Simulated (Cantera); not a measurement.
An isothermal, constant-pressure homogeneous reactor starts with C₂H₆ : O₂ : N₂ = 0.021 : 0.0021 : 1 (molar parts), at 1075 K and 850000 Pa. Integrator tolerance rtol = 1e-08.

Detailed kinetics in Cantera: GRI-Mech 3.0 (53 species, 325 reactions). GRI-Mech 3.0 stops at C3 and has no aromatics, soot or wall deposition, so with more carbon than oxygen in the feed, carbon stays in small species such as C2H2 where larger ones or solid carbon would form.

Q: What does this change do: temperature 1075 to 950 K?

A: 
```
quantity                                            before                                    after
-----------------  ---------------------------------------  ---------------------------------------
x(C₂H₆) at 4.00 s  0.00167 (gas-phase equilibrium 5.10e-5)  0.0118 (gas-phase equilibrium 0.000110)
x(O₂) at 4.00 s      <1e-12 (gas-phase equilibrium <1e-12)   1.07e-7 (gas-phase equilibrium <1e-12)
x(CO₂) at 4.00 s   2.26e-5 (gas-phase equilibrium 4.18e-9)  6.87e-6 (gas-phase equilibrium 5.63e-9)
x(C₂H) at 4.00 s     <1e-12 (gas-phase equilibrium <1e-12)    <1e-12 (gas-phase equilibrium <1e-12)
x(N₂O) at 4.00 s    2.39e-9 (gas-phase equilibrium <1e-12)   2.34e-9 (gas-phase equilibrium <1e-12)
x(H₂O₂) at 4.00 s    <1e-12 (gas-phase equilibrium <1e-12)  2.37e-10 (gas-phase equilibrium <1e-12)
x(HCO) at 4.00 s   1.75e-12 (gas-phase equilibrium <1e-12)  4.31e-12 (gas-phase equilibrium <1e-12)
```
Below about 1000 K GRI-Mech 3.0 lacks low-temperature oxidation paths.
